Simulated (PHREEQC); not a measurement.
Model water analysis in mg/L, 20 °C, pH 2.04, pe 10:

```csv
constituent,mg/L
Na,70.5
K,2.38
Ca,40.4
Mg,36.3
Cl,99.2
S(6) as SO4,1120
Si as SiO2,2.03
```

Valence states are taken as typed.

Computed with PHREEQC (ion-association model, wateq4f.dat).

Question: Give the saturation index SI = log(IAP/K) of SiO2(a) (SiO2), Quartz (SiO2), Epsomite (MgSO4:7H2O), Gypsum (CaSO4:2H2O), Chalcedony (SiO2), before anything precipitates. Which could form?

Answer: SiO2(a) -1.71; Quartz -0.41; Epsomite -3.47; Gypsum -1.24; Chalcedony -0.86. All of them are undersaturated. (pH 2.04.)

A positive SI says that a solid can form, not how fast.
